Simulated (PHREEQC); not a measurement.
PHREEQC input (Pitzer model, pitzer.dat):

```
SOLUTION 1
  temp 35
  units mol/kgw
  pH 7 charge
  Cl 1.868
  K 1.855
  Sr 0.034
  Br 0.055
  S(6) 1.8
  Na 3.6
END
```

Output:

```
Initial solution 1.

-----------------------------Solution composition------------------------------

	Elements           Molality       Moles

	Br                5.500e-02   5.500e-02
	Cl                1.868e+00   1.868e+00
	K                 1.855e+00   1.855e+00
	Na                3.600e+00   3.600e+00
	S(6)              1.800e+00   1.800e+00
	Sr                3.400e-02   3.400e-02

----------------------------Description of solution----------------------------

                                       pH  =   7.306      Charge balance
                                       pe  =   4.000
    Specific Conductance (µS/cm,  35°C)  = 189626
                        Density (g/cm³)  =   1.24564
                               Volume (L)  =   1.12537
                        Activity of water  =   0.869
                 Ionic strength (mol/kgw)  =   7.357e+00
                       Mass of water (kg)  =   1.000e+00
                 Total alkalinity (eq/kg)  =   8.806e-16
                       Temperature (°C)  =  35.00
                  Electrical balance (eq)  =  -7.252e-13
 Percent error, 100*(Cat-|An|)/(Cat+|An|)  =  -0.00
                               Iterations  =  12
                         Gamma iterations  =   5
                      Osmotic coefficient  =   0.84557
                         Density of water  =   0.99403
                                  Total H  = 1.110124e+02
                                  Total O  = 6.270622e+01

----------------------------Distribution of species----------------------------

                                                    MacInnes  MacInnes
                                MacInnes       Log       Log       Log    mole V
   Species          Molality    Activity  Molality  Activity     Gamma  cm³/mol

   OH-             6.737e-07   3.673e-07    -6.172    -6.435    -0.263      6.95
   H+              2.303e-08   4.948e-08    -7.638    -7.306     0.332      0.00
   H2O             5.551e+01   8.691e-01     1.744    -0.061     0.000     18.12
Br            5.500e-02
   Br-             5.500e-02   3.938e-02    -1.260    -1.405    -0.145     26.64
Cl            1.868e+00
   Cl-             1.868e+00   1.226e+00     0.271     0.088    -0.183     20.45
K             1.855e+00
   K+              1.855e+00   8.407e-01     0.268    -0.075    -0.344     12.66
Na            3.600e+00
   Na+             3.600e+00   2.057e+00     0.556     0.313    -0.243      1.66
S(6)          1.800e+00
   SO4-2           1.800e+00   2.802e-02     0.255    -1.552    -1.808     28.04
   HSO4-           6.506e-07   1.752e-07    -6.187    -6.756    -0.570     42.76
Sr            3.400e-02
   Sr+2            3.400e-02   4.147e-03    -1.469    -2.382    -0.914     -6.31

------------------------------Saturation indices-------------------------------

  Phase               SI** log IAP   log K(308 K,   1 atm)

  Arcanite          0.06     -1.70   -1.76  K2SO4
  Celestite         2.78     -3.93   -6.71  SrSO4
  Glaserite         0.64     -3.02   -3.66  NaK3(SO4)2
  H2O(g)           -1.32     -0.06    1.26  H2O
  Halite           -1.20      0.40    1.60  NaCl
  Mirabilite       -0.69     -1.54   -0.84  Na2SO4:10H2O
  Misenite        -44.50    -55.30  -10.81  K8H6(SO4)7
  Sylvite          -0.99      0.01    1.00  KCl
  Thenardite       -0.58     -0.93   -0.35  Na2SO4

**For a gas, SI = log10(fugacity). Fugacity = pressure * phi / 1 atm.
  For ideal gases, phi = 1.
```

This is a speciation only: nothing precipitates in the calculation. The solution is supersaturated, for example in Celestite, Glaserite, so a real one may precipitate; this is no full list. Rows of some solids may be left out of the saturation table. The pe isn't typed and stays at its default of 4, so the indices of metals, sulfur and redox gases mean little. Solids whose constants lack an enthalpy keep their 25 °C log K in the table.
